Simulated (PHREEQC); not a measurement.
Part of a PHREEQC output (ion-association model, phreeqc.dat) (species under 1e-09 mol/kgw left out):

```
Initial solution 1.

-----------------------------Solution composition------------------------------

	Elements           Molality       Moles

	Cl                1.600e-03   1.600e-03
	K                 2.400e-02   2.400e-02
	N(-3)             1.600e-03   1.600e-03
	P                 1.200e-02   1.200e-02

----------------------------Description of solution----------------------------

                                       pH  =   8.615      Charge balance
                                       pe  =   4.000
    Specific Conductance (µS/cm,  25°C)  = 2681
                        Density (g/cm³)  =   0.99883
                               Volume (L)  =   1.00335
                        Activity of water  =   0.999
                 Ionic strength (mol/kgw)  =   3.656e-02
                       Mass of water (kg)  =   1.000e+00
                 Total alkalinity (eq/kg)  =   1.200e-02
                       Temperature (°C)  =  25.00
                  Electrical balance (eq)  =  -6.931e-13
 Percent error, 100*(Cat-|An|)/(Cat+|An|)  =  -0.00
                               Iterations  =   8
                                  Total H  = 1.110308e+02
                                  Total O  = 5.555422e+01

----------------------------Distribution of species----------------------------

                                               Log       Log       Log    mole V
   Species          Molality    Activity  Molality  Activity     Gamma  cm³/mol

   OH-             5.006e-06   4.165e-06    -5.300    -5.380    -0.080     -3.92
   H+              2.803e-09   2.429e-09    -8.552    -8.615    -0.062      0.00
   H2O             5.551e+01   9.993e-01     1.744    -0.000     0.000     18.07
Cl            1.600e-03
   Cl-             1.600e-03   1.335e-03    -2.796    -2.875    -0.079     18.22
K             2.400e-02
   K+              2.374e-02   1.977e-02    -1.625    -1.704    -0.079      9.14
   KHPO4-          2.638e-04   2.231e-04    -3.579    -3.652    -0.073     38.30
N(-3)         1.600e-03
   NH4+            1.343e-03   1.106e-03    -2.872    -2.956    -0.084     18.09
   NH3             2.573e-04   2.595e-04    -3.590    -3.586     0.004     24.42
P             1.200e-02
   HPO4-2          1.146e-02   5.787e-03    -1.941    -2.238    -0.297      7.31
   H2PO4-          2.677e-04   2.264e-04    -3.572    -3.645    -0.073     33.40
   KHPO4-          2.638e-04   2.231e-04    -3.579    -3.652    -0.073     38.30
   PO4-3           5.401e-06   1.074e-06    -5.267    -5.969    -0.701    -21.92

------------------------------Saturation indices-------------------------------

  Phase               SI** log IAP   log K(298 K,   1 atm)

  H2(g)           -25.28    -28.38   -3.10  H2
  H2O(g)           -1.50     -0.00    1.50  H2O
  NH3(g)           -5.38     -3.59    1.80  NH3
  O2(g)           -32.73    -35.62   -2.89  O2
  Sylvite          -5.48     -4.58    0.90  KCl

**For a gas, SI = log10(fugacity). Fugacity = pressure * phi / 1 atm.
  For ideal gases, phi = 1.
```

Problem. What share of the K does its main species hold, and what mean charge does dissolved K carry?

Solution. K+ holds 99 % of the K; over all its species the charge per K is 0.98.

Precipitation was switched off in this run. Species that the database lacks are ignored. Rows of some solids may be left out of the saturation table. The pe isn't typed and stays at its default of 4, so the indices of metals, sulfur and redox gases mean little.
